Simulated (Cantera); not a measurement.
Adiabatic ignition

An adiabatic, constant-pressure homogeneous reactor starts with C2H4 : O2 : N2 = 1 : 2.5 : 9.4 (molar parts), at 1250 K and 5030 Torr.

Detailed kinetics in Cantera: GRI-Mech 3.0 (53 species, 325 reactions). GRI-Mech 3.0 was tuned for natural gas; its chemistry of ethylene as a main component is partial and can be far from experiment.

```json
[
 {"t (s)": "1.00e-6", "T (K)": "1250", "x C2H4": "0.0775", "x O2": "0.194", "x CH2CO": "5.14e-12", "x NO2": "<1e-12", "x HO2": "1.36e-11"},
 {"t (s)": "2.63e-6", "T (K)": "1250", "x C2H4": "0.0775", "x O2": "0.194", "x CH2CO": "2.56e-11", "x NO2": "<1e-12", "x HO2": "6.06e-11"},
 {"t (s)": "6.92e-6", "T (K)": "1250", "x C2H4": "0.0775", "x O2": "0.194", "x CH2CO": "1.04e-10", "x NO2": "<1e-12", "x HO2": "2.37e-10"},
 {"t (s)": "1.82e-5", "T (K)": "1250", "x C2H4": "0.0775", "x O2": "0.194", "x CH2CO": "4.54e-10", "x NO2": "<1e-12", "x HO2": "9.99e-10"},
 {"t (s)": "4.79e-5", "T (K)": "1250", "x C2H4": "0.0775", "x O2": "0.194", "x CH2CO": "3.16e-9", "x NO2": "<1e-12", "x HO2": "6.72e-9"},
 {"t (s)": "0.000126", "T (K)": "1250", "x C2H4": "0.0775", "x O2": "0.194", "x CH2CO": "9.18e-8", "x NO2": "<1e-12", "x HO2": "1.91e-7"},
 {"t (s)": "0.000331", "T (K)": "2914", "x C2H4": "<1e-12", "x O2": "0.00701", "x CH2CO": "<1e-12", "x NO2": "6.82e-7", "x HO2": "4.93e-6"},
 {"t (s)": "0.000872", "T (K)": "2902", "x C2H4": "<1e-12", "x O2": "0.00602", "x CH2CO": "<1e-12", "x NO2": "1.77e-6", "x HO2": "4.29e-6"},
 {"t (s)": "0.00229", "T (K)": "2901", "x C2H4": "<1e-12", "x O2": "0.00599", "x CH2CO": "<1e-12", "x NO2": "1.81e-6", "x HO2": "4.27e-6"},
 {"t (s)": "0.00603", "T (K)": "2901", "x C2H4": "<1e-12", "x O2": "0.00599", "x CH2CO": "<1e-12", "x NO2": "1.81e-6", "x HO2": "4.27e-6"},
 {"t (s)": "0.0159", "T (K)": "2901", "x C2H4": "<1e-12", "x O2": "0.00599", "x CH2CO": "<1e-12", "x NO2": "1.81e-6", "x HO2": "4.27e-6"},
 {"t (s)": "0.0418", "T (K)": "2901", "x C2H4": "<1e-12", "x O2": "0.00599", "x CH2CO": "<1e-12", "x NO2": "1.81e-6", "x HO2": "4.27e-6"},
 {"t (s)": "0.110", "T (K)": "2901", "x C2H4": "<1e-12", "x O2": "0.00599", "x CH2CO": "<1e-12", "x NO2": "1.81e-6", "x HO2": "4.27e-6"},
 {"t (s)": "0.289", "T (K)": "2901", "x C2H4": "<1e-12", "x O2": "0.00599", "x CH2CO": "<1e-12", "x NO2": "1.81e-6", "x HO2": "4.27e-6"},
 {"t (s)": "0.760", "T (K)": "2901", "x C2H4": "<1e-12", "x O2": "0.00599", "x CH2CO": "<1e-12", "x NO2": "1.81e-6", "x HO2": "4.27e-6"},
 {"t (s)": "2.00", "T (K)": "2901", "x C2H4": "<1e-12", "x O2": "0.00599", "x CH2CO": "<1e-12", "x NO2": "1.81e-6", "x HO2": "4.27e-6"}
]
```
x: mole fraction; the columns are a selection and need not sum to one.

| Quantity | Value |
|---|---|
| time of steepest temperature rise | 0.252 ms |
| temperature at 2.00 s | 2901 K |
| equilibrium temperature | 2901 K |
| x(C2H4) at 2.00 s | <1e-12 (gas-phase equilibrium <1e-12) |
| x(O2) at 2.00 s | 0.00599 (gas-phase equilibrium 0.00599) |
| x(CH2CO) at 2.00 s | <1e-12 (gas-phase equilibrium <1e-12) |
